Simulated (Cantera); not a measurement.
Input (Python, Cantera) and output of one run.

```python
import numpy as np
import cantera as ct

gas_names = """
    N2O H NH3
""".split()
cond_names = """
    MgO(s) MgO(L) MgO2H2(s)
""".split()


# ... load() reads the species with a 1 bar reference pressure and builds the phases ...
species = {s.name: s for s in load("nasa_gas.yaml", gas_names) + load("nasa_condensed.yaml", cond_names)}
# Each term lists the table entries of one substance; the one whose range holds T is used.
reactions = {
    'N2O(g) + MgO + 8 H(g) = Mg(OH)2 + 2 NH3(g)':
        [(-1, ['N2O']), (-1, ['MgO(s)', 'MgO(L)']), (-8, ['H']), (1, ['MgO2H2(s)']), (2, ['NH3'])],
}


def pick(names, T):
    return next(species[n] for n in names if species[n].thermo.min_temp <= T <= species[n].thermo.max_temp)


results = []
for label, terms in reactions.items():
    print(label)
    print("     T/K   dH/kJ  dS/(J/K)   dG/kJ   log10 K")
    for T in [423, 473, 523, 573, 623, 673, 723, 773, 823, 873]:
        used = [(nu, pick(names, T)) for nu, names in terms]
        dH = sum(nu * s.thermo.h(T) for nu, s in used) / 1e6
        dS = sum(nu * s.thermo.s(T) for nu, s in used) / 1e3
        dG = dH - T * dS / 1e3
        logK = -dG * 1e6 / (ct.gas_constant * T * np.log(10))
        results.append((label, T, dH, dS, dG, logK, [s.name for _, s in used]))
        print(f"{T:8g} {dH:8.1f} {dS:8.1f} {dG:8.1f} {logK:8.2f}")
```

Result:

```
N2O(g) + MgO + 8 H(g) = Mg(OH)2 + 2 NH3(g)
     T/K   dH/kJ  dS/(J/K)   dG/kJ   log10 K
     423  -2251.7   -746.4  -1936.0   239.06
     473  -2255.6   -755.2  -1898.5   209.65
     523  -2259.4   -762.6  -1860.5   185.81
     573  -2262.9   -769.1  -1822.2   166.11
     623  -2266.3   -774.7  -1783.6   149.54
     673  -2269.5   -779.7  -1744.8   135.42
     723  -2272.5   -784.1  -1705.7   123.23
     773  -2275.5   -788.0  -1666.4   112.60
     823  -2278.2   -791.5  -1626.9   103.25
     873  -2280.9   -794.6  -1587.2    94.97
```

Standard-state values (1 bar) from the NASA 1993 polynomials, evaluated with Cantera. Condensed species are held in their standard states even where they would react or evaporate.
